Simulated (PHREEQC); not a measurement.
Predominance of Pb at 25 °C: total Pb 7e-06 mol/kgw, in an inert sodium salt; pH is set by adding NaOH or an inert acid, and the ionic strength runs from 0.0010 to 0.53 mol/kgw over the map. No CO2 enters from the air. The second axis is log10 of total S(6) in mol/kgw; Pb is present as Pb, under 0.21 atm of O2. The run lets Litharge, Anglesite, Larnakite precipitate or redissolve, and no other solid.  Each point names the form that holds most of the Pb.

Equilibrium calculation in PHREEQC: ion-association model, wateq4f.dat.

```
log total S(6) | pH from 1 to 9 in steps of 0.67
  -0.9 | a  b  b  b  b  b  b  b  b  b  c  c  c
 -1.32 | a  b  b  b  b  b  b  b  b  b  c  c  c
 -1.73 | a  a  b  b  b  b  b  b  b  b  c  c  c
 -2.15 | a  a  a  a  b  b  b  b  b  b  c  c  c
 -2.57 | a  a  a  a  a  a  a  a  a  a  c  c  c
 -2.98 | a  a  a  a  a  a  a  a  a  a  c  c  c
  -3.4 | a  a  a  a  a  a  a  a  a  a  c  c  c
 -3.82 | a  a  a  a  a  a  a  a  a  a  c  c  c
 -4.23 | a  a  a  a  a  a  a  a  a  a  a  c  c
 -4.65 | a  a  a  a  a  a  a  a  a  a  a  d  d
 -5.07 | a  a  a  a  a  a  a  a  a  a  a  d  d
 -5.48 | a  a  a  a  a  a  a  a  a  a  a  d  d
  -5.9 | a  a  a  a  a  a  a  a  a  a  a  d  d
```

Key: a = Pb+2, b = PbSO4 (aq), c = Larnakite (solid), d = PbOH+.

Phases and species missing from the database can't appear, and slow reactions may keep a real system off this map.
